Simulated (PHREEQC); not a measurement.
A solution holds 0.087 mol Na2SeO4, 0.0087 mol H2SO4, 0.011 mol FeCl3 and 0.003 mol CaCl2 per kg of water, at 20 °C. Closed to the air; pH follows from the charge balance.

Model: ion-association model, wateq4f.dat, run in PHREEQC.

Give the saturation index SI = log(IAP/K) of Mirabilite (Na2SO4:10H2O), Gypsum (CaSO4:2H2O), before anything precipitates. Which could form?

Mirabilite -3.61; Gypsum -1.64. All of them are undersaturated. (pH 2.14.)

A positive SI says that a solid can form, not how fast.
